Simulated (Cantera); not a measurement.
**Premixed flame**

A freely propagating, adiabatic, planar premixed flame of C2H6 : O2 : N2 : H2 = 1 : 4.49 : 16.9 : 0.9 (molar parts), equivalence ratio 0.88, unburnt at 598 K and 0.660 bar; mixture-averaged transport, grid criteria slope 0.08 and curve 0.16, no radiation.

Cantera simulation using GRI-Mech 3.0 (53 species, 325 reactions); the numbers are that mechanism's predictions, not measurements. Burning velocities carry a grid error of a few per cent, more on coarse grids.

```json
[
 {"z (mm)": "-1.20", "T (K)": "598", "u (m/s)": "1.66", "x C2H6": "0.0429", "x O2": "0.193", "x CO": "1.46e-6", "x CH2CO": "<1e-8", "x HCN": "<1e-8", "x OH": "<1e-8"},
 {"z (mm)": "-0.803", "T (K)": "599", "u (m/s)": "1.66", "x C2H6": "0.0430", "x O2": "0.193", "x CO": "2.71e-5", "x CH2CO": "3.73e-8", "x HCN": "<1e-8", "x OH": "<1e-8"},
 {"z (mm)": "-0.602", "T (K)": "604", "u (m/s)": "1.67", "x C2H6": "0.0429", "x O2": "0.193", "x CO": "0.000115", "x CH2CO": "2.13e-7", "x HCN": "<1e-8", "x OH": "<1e-8"},
 {"z (mm)": "-0.402", "T (K)": "637", "u (m/s)": "1.77", "x C2H6": "0.0425", "x O2": "0.191", "x CO": "0.000975", "x CH2CO": "3.65e-6", "x HCN": "1.37e-8", "x OH": "2.60e-7"},
 {"z (mm)": "-0.201", "T (K)": "923", "u (m/s)": "2.59", "x C2H6": "0.0339", "x O2": "0.168", "x CO": "0.0109", "x CH2CO": "0.000108", "x HCN": "2.41e-7", "x OH": "3.22e-5"},
 {"z (mm)": "-0.100", "T (K)": "1302", "u (m/s)": "3.72", "x C2H6": "0.0168", "x O2": "0.133", "x CO": "0.0280", "x CH2CO": "0.000421", "x HCN": "7.62e-7", "x OH": "0.000318"},
 {"z (mm)": "0", "T (K)": "1682", "u (m/s)": "4.88", "x C2H6": "0.00155", "x O2": "0.0885", "x CO": "0.0489", "x CH2CO": "0.000604", "x HCN": "1.71e-6", "x OH": "0.00275"},
 {"z (mm)": "0.100", "T (K)": "1833", "u (m/s)": "5.34", "x C2H6": "1.01e-5", "x O2": "0.0601", "x CO": "0.0512", "x CH2CO": "0.000159", "x HCN": "1.57e-6", "x OH": "0.00728"},
 {"z (mm)": "0.201", "T (K)": "1875", "u (m/s)": "5.45", "x C2H6": "1.75e-8", "x O2": "0.0485", "x CO": "0.0436", "x CH2CO": "1.34e-5", "x HCN": "7.14e-7", "x OH": "0.00970"},
 {"z (mm)": "0.402", "T (K)": "1923", "u (m/s)": "5.56", "x C2H6": "<1e-8", "x O2": "0.0414", "x CO": "0.0328", "x CH2CO": "5.20e-8", "x HCN": "9.99e-8", "x OH": "0.0110"},
 {"z (mm)": "0.803", "T (K)": "1987", "u (m/s)": "5.71", "x C2H6": "<1e-8", "x O2": "0.0378", "x CO": "0.0253", "x CH2CO": "<1e-8", "x HCN": "<1e-8", "x OH": "0.0114"},
 {"z (mm)": "1.61", "T (K)": "2067", "u (m/s)": "5.91", "x C2H6": "<1e-8", "x O2": "0.0352", "x CO": "0.0216", "x CH2CO": "<1e-8", "x HCN": "<1e-8", "x OH": "0.0113"},
 {"z (mm)": "3.21", "T (K)": "2155", "u (m/s)": "6.13", "x C2H6": "<1e-8", "x O2": "0.0325", "x CO": "0.0182", "x CH2CO": "<1e-8", "x HCN": "<1e-8", "x OH": "0.0105"}
]
```
x: mole fraction of selected species; z is measured from the peak of heat release.

The laminar burning velocity is 166 cm/s and the thermal thickness is 0.402 mm. The peak x(CO) is 0.0527, the peak x(CH2CO) comes out as 0.000641 and the peak x(HCN) comes out as 1.87e-6. The peak x(OH) is 0.0115.
